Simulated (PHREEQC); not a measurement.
PHREEQC input (ion-association model, phreeqc.dat):

```
SOLUTION 1
  temp 25
  units mmol/kgw
  pH 7 charge
  S(6) 38
  K 54
  Mn(2) 11
END
```

Output (species under 1e-10 mol/kgw left out):

```
Initial solution 1.

-----------------------------Solution composition------------------------------

	Elements           Molality       Moles

	K                 5.400e-02   5.400e-02
	Mn(2)             1.100e-02   1.100e-02
	S(6)              3.800e-02   3.800e-02

----------------------------Description of solution----------------------------

                                       pH  =   6.717      Charge balance
                                       pe  =   4.000
    Specific Conductance (µS/cm,  25°C)  = 6915
                        Density (g/cm³)  =   1.00234
                               Volume (L)  =   1.00401
                        Activity of water  =   0.998
                 Ionic strength (mol/kgw)  =   9.828e-02
                       Mass of water (kg)  =   1.000e+00
                 Total alkalinity (eq/kg)  =   5.198e-18
                       Temperature (°C)  =  25.00
                  Electrical balance (eq)  =   4.970e-14
 Percent error, 100*(Cat-|An|)/(Cat+|An|)  =   0.00
                               Iterations  =   5
                                  Total H  = 1.110124e+02
                                  Total O  = 5.565822e+01

----------------------------Distribution of species----------------------------

                                               Log       Log       Log    mole V
   Species          Molality    Activity  Molality  Activity     Gamma  cm³/mol

   H+              2.322e-07   1.918e-07    -6.634    -6.717    -0.083      0.00
   OH-             6.906e-08   5.268e-08    -7.161    -7.278    -0.118     -3.74
   H2O             5.551e+01   9.984e-01     1.744    -0.001     0.000     18.07
K             5.400e-02
   K+              5.022e-02   3.845e-02    -1.299    -1.415    -0.116      9.24
   KSO4-           3.776e-03   2.981e-03    -2.423    -2.526    -0.103     34.37
Mn(2)         1.100e-02
   Mn+2            6.208e-03   2.498e-03    -2.207    -2.602    -0.395    -18.17
   MnSO4           4.792e-03   4.902e-03    -2.319    -2.310     0.010     22.54
   MnOH+           4.262e-07   3.342e-07    -6.370    -6.476    -0.106     (0)
S(6)          3.800e-02
   SO4-2           2.943e-02   1.103e-02    -1.531    -1.957    -0.426     15.58
   MnSO4           4.792e-03   4.902e-03    -2.319    -2.310     0.010     22.54
   KSO4-           3.776e-03   2.981e-03    -2.423    -2.526    -0.103     34.37
   HSO4-           2.631e-07   2.058e-07    -6.580    -6.687    -0.107     40.53

------------------------------Saturation indices-------------------------------

  Phase               SI** log IAP   log K(298 K,   1 atm)

  H2(g)           -21.48    -24.58   -3.10  H2
  H2O(g)           -1.50     -0.00    1.50  H2O
  Hausmannite      -7.10     53.93   61.03  Mn3O4
  Manganite        -3.79     21.55   25.34  MnOOH
  O2(g)           -40.32    -43.21   -2.89  O2
  Pyrochroite      -4.37     10.83   15.20  Mn(OH)2
  Pyrolusite       -9.12     32.26   41.38  MnO2:H2O

**For a gas, SI = log10(fugacity). Fugacity = pressure * phi / 1 atm.
  For ideal gases, phi = 1.
```

Precipitation was switched off in this run. Complexes and solids missing from the database can't appear. Rows of some solids may be left out of the saturation table. The pe isn't typed and stays at its default of 4, so the indices of metals, sulfur and redox gases mean little.
